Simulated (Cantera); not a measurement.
Premixed flame

A freely propagating, adiabatic, planar premixed flame of 5.67 % C2H4, 20.0 % O2, 74.3 % N2, unburnt at 475 K and 0.220 bar; multicomponent+Soret transport, grid criteria slope 0.08 and curve 0.16, no radiation.

Cantera simulation using GRI-Mech 3.0 (53 species, 325 reactions); the numbers are that mechanism's predictions, not measurements. GRI-Mech 3.0 was tuned for natural gas; its chemistry of ethylene as a main component is partial and can be far from experiment. Burning velocities carry a grid error of a few per cent, more on coarse grids.

```tsv
z (mm)	T (K)	u (m/s)	x C2H4	x O2	x HO2	x NO	x C2H6	x N2O
-3.23	475	1.82	0.0567	0.200	3.35e-8	<1e-8	<1e-8	<1e-8
-2.16	475	1.82	0.0567	0.200	6.81e-7	<1e-8	1.54e-8	<1e-8
-1.62	476	1.83	0.0567	0.200	4.58e-6	<1e-8	1.52e-7	<1e-8
-1.08	486	1.87	0.0565	0.199	4.20e-5	<1e-8	3.17e-6	<1e-8
-0.539	712	2.77	0.0495	0.183	0.000406	1.16e-7	0.000184	<1e-8
-0.269	1124	4.44	0.0308	0.146	0.000598	5.39e-7	0.000207	<1e-8
0	1527	6.15	0.00890	0.103	0.000301	1.65e-6	2.90e-5	<1e-8
0.269	1725	7.00	0.000870	0.0753	5.10e-5	3.46e-6	5.67e-7	1.89e-8
0.539	1774	7.20	3.43e-5	0.0626	6.71e-6	4.97e-6	<1e-8	2.90e-8
1.08	1805	7.29	3.10e-8	0.0537	3.15e-6	6.70e-6	<1e-8	3.68e-8
2.16	1842	7.40	<1e-8	0.0485	2.72e-6	9.21e-6	<1e-8	3.62e-8
4.31	1889	7.56	<1e-8	0.0461	2.39e-6	1.41e-5	<1e-8	3.65e-8
8.62	1953	7.78	<1e-8	0.0446	2.03e-6	2.33e-5	<1e-8	3.96e-8
```
x: mole fraction of selected species; z is measured from the peak of heat release.

* **laminar burning velocity**: 182 cm/s
* **thermal thickness**: 1.08 mm
* **peak x(HO2)**: 0.000598
* **peak x(C2H6)**: 0.000259
* **grid points**: 175
